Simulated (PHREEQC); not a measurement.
PHREEQC input (ion-association model, phreeqc.dat):

```
SOLUTION 1
  temp 7.8
  units mmol/kgw
  pH 7 charge
  S(6) 21.38
  Zn 21
  Cl 0.071
  K 0.071
END
```

Output:

```
Initial solution 1.

-----------------------------Solution composition------------------------------

	Elements           Molality       Moles

	Cl                7.100e-05   7.100e-05
	K                 7.100e-05   7.100e-05
	S(6)              2.138e-02   2.138e-02
	Zn                2.100e-02   2.100e-02

----------------------------Description of solution----------------------------

                                       pH  =   3.337      Charge balance
                                       pe  =   4.000
    Specific Conductance (µS/cm,   8°C)  = 1765
                        Density (g/cm³)  =   1.00329
                               Volume (L)  =   1.00014
                        Activity of water  =   0.999
                 Ionic strength (mol/kgw)  =   5.322e-02
                       Mass of water (kg)  =   1.000e+00
                 Total alkalinity (eq/kg)  =  -7.600e-04
                       Temperature (°C)  =   7.80
                  Electrical balance (eq)  =   1.421e-10
 Percent error, 100*(Cat-|An|)/(Cat+|An|)  =   0.00
                               Iterations  =   8
                                  Total H  = 1.110132e+02
                                  Total O  = 5.559174e+01

----------------------------Distribution of species----------------------------

                                               Log       Log       Log    mole V
   Species          Molality    Activity  Molality  Activity     Gamma  cm³/mol

   H+              5.388e-04   4.604e-04    -3.269    -3.337    -0.068      0.00
   OH-             6.456e-12   5.240e-12   -11.190   -11.281    -0.091     -5.00
   H2O             5.551e+01   9.994e-01     1.744    -0.000     0.000     18.02
Cl            7.100e-05
   Cl-             7.048e-05   5.742e-05    -4.152    -4.241    -0.089     17.37
   ZnCl+           5.157e-07   4.211e-07    -6.288    -6.376    -0.088    -36.31
   ZnOHCl          2.484e-11   2.515e-11   -10.605   -10.599     0.005     (0)
   ZnCl2           2.324e-11   2.353e-11   -10.634   -10.628     0.005    146.51
   ZnCl3-          1.664e-15   1.358e-15   -14.779   -14.867    -0.088     14.41
   ZnCl4-2         7.279e-20   3.383e-20   -19.138   -19.471    -0.333    142.60
H(0)          3.555e-18
   H2              1.778e-18   1.799e-18   -17.750   -17.745     0.005     28.63
K             7.100e-05
   K+              6.901e-05   5.612e-05    -4.161    -4.251    -0.090      8.42
   KSO4-           1.988e-06   1.648e-06    -5.702    -5.783    -0.081     33.56
O(0)          0.000e+00
   O2              0.000e+00   0.000e+00   -62.787   -62.781     0.005     28.67
S(6)          2.138e-02
   SO4-2           1.243e-02   5.748e-03    -1.906    -2.240    -0.335     11.78
   ZnSO4           7.047e-03   7.134e-03    -2.152    -2.147     0.005     25.36
   Zn(SO4)2-2      8.399e-04   3.836e-04    -3.076    -3.416    -0.340    -31.03
   HSO4-           2.212e-04   1.819e-04    -3.655    -3.740    -0.085     38.77
   KSO4-           1.988e-06   1.648e-06    -5.702    -5.783    -0.081     33.56
Zn            2.100e-02
   Zn+2            1.311e-02   6.093e-03    -1.882    -2.215    -0.333    -23.57
   ZnSO4           7.047e-03   7.134e-03    -2.152    -2.147     0.005     25.36
   Zn(SO4)2-2      8.399e-04   3.836e-04    -3.076    -3.416    -0.340    -31.03
   ZnCl+           5.157e-07   4.211e-07    -6.288    -6.376    -0.088    -36.31
   ZnOH+           4.419e-09   3.632e-09    -8.355    -8.440    -0.085     (0)
   ZnOHCl          2.484e-11   2.515e-11   -10.605   -10.599     0.005     (0)
   ZnCl2           2.324e-11   2.353e-11   -10.634   -10.628     0.005    146.51
   Zn(OH)2         3.571e-13   3.615e-13   -12.447   -12.442     0.005     (0)
   ZnCl3-          1.664e-15   1.358e-15   -14.779   -14.867    -0.088     14.41
   ZnCl4-2         7.279e-20   3.383e-20   -19.138   -19.471    -0.333    142.60
   Zn(OH)3-        3.019e-21   2.482e-21   -20.520   -20.605    -0.085     (0)
   Zn(OH)4-2       1.870e-30   8.539e-31   -29.728   -30.069    -0.340     (0)

------------------------------Saturation indices-------------------------------

  Phase               SI** log IAP   log K(280 K,   1 atm)

  H2(g)           -14.70    -17.74   -3.05  H2
  H2O(g)           -1.97     -0.00    1.97  H2O
  O2(g)           -60.04    -62.78   -2.74  O2
  Sylvite          -9.30     -8.49    0.81  KCl
  Zn(OH)2(e)       -7.04      4.46   11.50  Zn(OH)2

**For a gas, SI = log10(fugacity). Fugacity = pressure * phi / 1 atm.
  For ideal gases, phi = 1.
```

This is a speciation only: nothing precipitates in the calculation. Complexes and solids missing from the database can't appear. Constants without temperature data keep their 25 °C values here. Rows of some solids may be left out of the saturation table. The pe isn't typed and stays at its default of 4, so the indices of metals, sulfur and redox gases mean little. The printed conductance leaves out ions that have no diffusion coefficient in the database. Solids whose constants lack an enthalpy keep their 25 °C log K in the table.
